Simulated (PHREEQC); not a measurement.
PHREEQC input (Pitzer model, pitzer.dat):

```
SOLUTION 1
  temp 25
  units mol/kgw
  pH 7 charge
  Na 6.36
  B 0.17
  Cl 5.5
END
```

Output (species under 1e-08 mol/kgw left out):

```
Initial solution 1.

-----------------------------Solution composition------------------------------

	Elements           Molality       Moles

	B                 1.700e-01   1.700e-01
	Cl                5.500e+00   5.500e+00
	Na                6.360e+00   6.360e+00

----------------------------Description of solution----------------------------

                                       pH  =  13.577      Charge balance
                                       pe  =   4.000
    Specific Conductance (µS/cm,  25°C)  = 275443
                        Density (g/cm³)  =   1.21366
                               Volume (L)  =   1.12581
                        Activity of water  =   0.751
                 Ionic strength (mol/kgw)  =   6.360e+00
                       Mass of water (kg)  =   1.000e+00
                 Total alkalinity (eq/kg)  =   8.600e-01
                       Temperature (°C)  =  25.00
                  Electrical balance (eq)  =   5.768e-12
 Percent error, 100*(Cat-|An|)/(Cat+|An|)  =   0.00
                               Iterations  =  23
                         Gamma iterations  =   6
                      Osmotic coefficient  =   1.24700
                         Density of water  =   0.99704
                                  Total H  = 1.123824e+02
                                  Total O  = 5.687622e+01

----------------------------Distribution of species----------------------------

                                                    MacInnes  MacInnes
                                MacInnes       Log       Log       Log    mole V
   Species          Molality    Activity  Molality  Activity     Gamma  cm³/mol

   OH-             6.900e-01   2.874e-01    -0.161    -0.542    -0.380      5.17
   H2O             5.551e+01   7.514e-01     1.744    -0.124     0.000     18.07
B             1.700e-01
   B(OH)4-         1.700e-01   1.259e-02    -0.770    -1.900    -1.130     (0)
   B(OH)3          9.703e-07   7.687e-07    -6.013    -6.114    -0.101     39.23
Cl            5.500e+00
   Cl-             5.500e+00   3.413e+00     0.740     0.533    -0.207     20.15
Na            6.360e+00
   Na+             6.360e+00   9.689e+00     0.803     0.986     0.183      1.33

------------------------------Saturation indices-------------------------------

  Phase               SI** log IAP   log K(298 K,   1 atm)

  Borax            -8.41      4.05   12.46  Na2(B4O5(OH)4):8H2O
  Boric_acid,s     -6.08     -6.11   -0.03  B(OH)3
  H2O(g)           -1.63     -0.12    1.50  H2O
  Halite           -0.06      1.52    1.58  NaCl
  NaB5O8:5H2O     -21.65    -15.76    5.89  NaB5O8:5H2O
  NaBO2:4H2O       -1.49      8.08    9.57  NaBO2:4H2O

**For a gas, SI = log10(fugacity). Fugacity = pressure * phi / 1 atm.
  For ideal gases, phi = 1.
```

No solid was allowed to form. In brines, pH and single-ion activities rest on the MacInnes convention. Rows of some solids may be left out of the saturation table. The pe isn't typed and stays at its default of 4, so the indices of metals, sulfur and redox gases mean little.
